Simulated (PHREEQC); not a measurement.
PHREEQC input (ion-association model, phreeqc.dat):

```
SOLUTION 1
  temp 25
  units mmol/kgw
  pH 7 charge
  P 1.4
  Na 11
  Cl 21
  K 21
END
```

Output:

```
Initial solution 1.

-----------------------------Solution composition------------------------------

	Elements           Molality       Moles

	Cl                2.100e-02   2.100e-02
	K                 2.100e-02   2.100e-02
	Na                1.100e-02   1.100e-02
	P                 1.400e-03   1.400e-03

----------------------------Description of solution----------------------------

                                       pH  =  11.800      Charge balance
                                       pe  =   4.000
    Specific Conductance (µS/cm,  25°C)  = 4766
                        Density (g/cm³)  =   0.99860
                               Volume (L)  =   1.00349
                        Activity of water  =   0.999
                 Ionic strength (mol/kgw)  =   3.449e-02
                       Mass of water (kg)  =   1.000e+00
                 Total alkalinity (eq/kg)  =   9.600e-03
                       Temperature (°C)  =  25.00
                  Electrical balance (eq)  =  -3.652e-12
 Percent error, 100*(Cat-|An|)/(Cat+|An|)  =  -0.00
                               Iterations  =  10
                                  Total H  = 1.110209e+02
                                  Total O  = 5.551945e+01

----------------------------Distribution of species----------------------------

                                               Log       Log       Log    mole V
   Species          Molality    Activity  Molality  Activity     Gamma  cm³/mol

   OH-             7.631e-03   6.376e-03    -2.117    -2.195    -0.078     -3.93
   H+              1.826e-12   1.586e-12   -11.739   -11.800    -0.061      0.00
   H2O             5.551e+01   9.989e-01     1.744    -0.000     0.000     18.07
Cl            2.100e-02
   Cl-             2.100e-02   1.759e-02    -1.678    -1.755    -0.077     18.22
H(0)          3.532e-35
   H2              1.766e-35   1.780e-35   -34.753   -34.750     0.003     28.61
K             2.100e-02
   K+              2.098e-02   1.755e-02    -1.678    -1.756    -0.078      9.14
   KHPO4-          1.665e-05   1.413e-05    -4.778    -4.850    -0.071     38.30
Na            1.100e-02
   Na+             1.099e-02   9.290e-03    -1.959    -2.032    -0.073     -1.26
   NaHPO4-         8.814e-06   7.481e-06    -5.055    -5.126    -0.071     35.98
   NaOH            5.877e-15   5.924e-15   -14.231   -14.227     0.003     (0)
O(0)          2.604e-23
   O2              1.302e-23   1.313e-23   -22.885   -22.882     0.003     30.40
P             1.400e-03
   HPO4-2          8.058e-04   4.130e-04    -3.094    -3.384    -0.290      7.29
   PO4-3           5.687e-04   1.174e-04    -3.245    -3.930    -0.685    -21.97
   KHPO4-          1.665e-05   1.413e-05    -4.778    -4.850    -0.071     38.30
   NaHPO4-         8.814e-06   7.481e-06    -5.055    -5.126    -0.071     35.98
   H2PO4-          1.243e-08   1.055e-08    -7.906    -7.977    -0.071     33.39
   H3PO4           2.443e-18   2.463e-18   -17.612   -17.609     0.003     47.41

------------------------------Saturation indices-------------------------------

  Phase               SI** log IAP   log K(298 K,   1 atm)

  H2(g)           -31.65    -34.75   -3.10  H2
  H2O(g)           -1.50     -0.00    1.50  H2O
  Halite           -5.36     -3.79    1.57  NaCl
  O2(g)           -19.99    -22.88   -2.89  O2
  Sylvite          -4.41     -3.51    0.90  KCl

**For a gas, SI = log10(fugacity). Fugacity = pressure * phi / 1 atm.
  For ideal gases, phi = 1.
```

This is a speciation only: nothing precipitates in the calculation. Rows of some solids may be left out of the saturation table. The pe isn't typed and stays at its default of 4, so the indices of metals, sulfur and redox gases mean little.
